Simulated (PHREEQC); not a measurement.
A made-up water analysis in mmol/kgw, 90 °C, pH 6.47, pe -0.4:

```
constituent           mmol/kgw
--------------------  --------
Na                         316
K                         82.3
Ca                        17.6
Mg                        28.1
Cl                         334
S(6)                      75.6
Alkalinity (meq/kgw)     0.297
Mn(2)                     1.43
Zn                       0.113
Li                       0.356
Ba                        0.02
```

Valence states are taken as typed.

Model: ion-association model, wateq4f.dat, run in PHREEQC.

Problem. Give the saturation index SI = log(IAP/K) of Rhodochrosite (MnCO3), Zincite(c) (ZnO), before anything precipitates. Which could form?

Solution. Rhodochrosite +0.05; Zincite(c) -0.56. Supersaturated: Rhodochrosite. (pH 6.47.)

At this temperature some constants are extrapolated from 25 °C, and those without enthalpy data are left unchanged.
